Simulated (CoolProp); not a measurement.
A single-stage vapour-compression cycle with the fluid: evaporating at 265.15 K (dew point), condensing at 314.15 K (bubble point), superheat 8 K, subcooling 8 K, compressor efficiency 0.85, no pressure losses. The same conditions are run with several fluids, on thermodynamics alone (safety and materials aside).

The numbers come from the reference Helmholtz-energy equation of state of each fluid (CH2F2 (R32): Tillner-Roth 1997; R21: Platzer 1990; C3F8 (R218): Lemmon 2006; R142b: Lemmon 2006; R227EA: Lemmon 2016; R1234yf: Lemmon 2022) in CoolProp. The equations of Platzer and Polt are older, rougher fits.

```json
[
 {"fluid": "CH2F2 (R32)", "cooling COP": "3.64", "pressure ratio": "4.07", "discharge temperature (K)": "371.7", "refrigerating effect (kJ/kg)": "262", "volumetric capacity (kJ/m³)": "4230"},
 {"fluid": "R21", "cooling COP": "4.08", "pressure ratio": "6.07", "discharge temperature (K)": "362.3", "refrigerating effect (kJ/kg)": "210", "volumetric capacity (kJ/m³)": "488"},
 {"fluid": "C3F8 (R218)", "cooling COP": "3.19", "pressure ratio": "4.12", "discharge temperature (K)": "314.1", "refrigerating effect (kJ/kg)": "54.2", "volumetric capacity (kJ/m³)": "?"},
 {"fluid": "R142b", "cooling COP": "4.01", "pressure ratio": "?", "discharge temperature (K)": "333.4", "refrigerating effect (kJ/kg)": "176", "volumetric capacity (kJ/m³)": "860"},
 {"fluid": "R227EA", "cooling COP": "3.65", "pressure ratio": "5.04", "discharge temperature (K)": "314.1", "refrigerating effect (kJ/kg)": "87.3", "volumetric capacity (kJ/m³)": "992"},
 {"fluid": "R1234yf", "cooling COP": "3.73", "pressure ratio": "?", "discharge temperature (K)": "322.6", "refrigerating effect (kJ/kg)": "120", "volumetric capacity (kJ/m³)": "1560"}
]
```

Task: Fill in the missing entries.

Result: 
- C3F8 (R218), volumetric capacity (kJ/m³): 1580
- R142b, pressure ratio: 5.07
- R1234yf, pressure ratio: 4.38

The compression ends wet for: C3F8 (R218); R227EA.
